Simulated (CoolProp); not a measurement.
A single-stage vapour-compression cycle with the fluid: evaporating at 225.15 K (dew point), condensing at 269.15 K (bubble point), superheat 8 K, subcooling 0 K, compressor efficiency 0.85, no pressure losses. The same conditions are run with several fluids, on thermodynamics alone (safety and materials aside).

Computed with CoolProp (reference Helmholtz-energy equation of state of each fluid (R115: Lemmon 2016; CH2F2 (R32): Tillner-Roth 1997; R124: de Vries 1995; R125: Lemmon 2005; R1123: Akasaka 2020; ethane: Bücker 2006)).

| fluid | cooling COP | pressure ratio | discharge temperature (K) | refrigerating effect (kJ/kg) | volumetric capacity (kJ/m³) |
|---|---|---|---|---|---|
| R115 | 3.46 | ___ | 279.1 | ___ | 503 |
| CH2F2 (R32) | 3.50 | 5.87 | ___ | 312 | 1060 |
| R124 | 3.67 | 8.36 | 292.9 | 141 | 168 |
| R125 | 3.46 | 5.79 | 287.9 | 118 | 773 |
| R1123 | 3.47 | 5.03 | 301.8 | 161 | 1380 |
| ethane | 3.21 | 3.65 | 307.0 | 309 | 3170 |

Question: Some entries are withheld; supply them.

Answer: 
- R115, pressure ratio: 5.77
- R115, refrigerating effect (kJ/kg): 91.3
- CH2F2 (R32), discharge temperature (K): 347.2
